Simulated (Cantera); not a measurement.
# Reactions in the system C-H-K-O

Standard-state values (1 bar) from the NASA 1993 polynomials, evaluated with Cantera. Values are per mole of reaction as written; species without (g) are pure solids or liquids, kept so even where they would boil at 1 bar.

3 O2(g) + C2H6(g) + 4 K ⇌ 2 K2CO3 + 3 H2(g)

```csv
T (K),ΔH° (kJ),ΔS° (J/K),ΔG° (kJ),log10 K
848,-2182.1,-349.5,-1885.7,116.15
898,-2176.8,-343.4,-1868.4,108.68
948,-2171.2,-337.3,-1851.4,102.01
998,-2165.4,-331.4,-1834.7,96.02
1048,-2159.3,-325.5,-1818.2,90.62
```
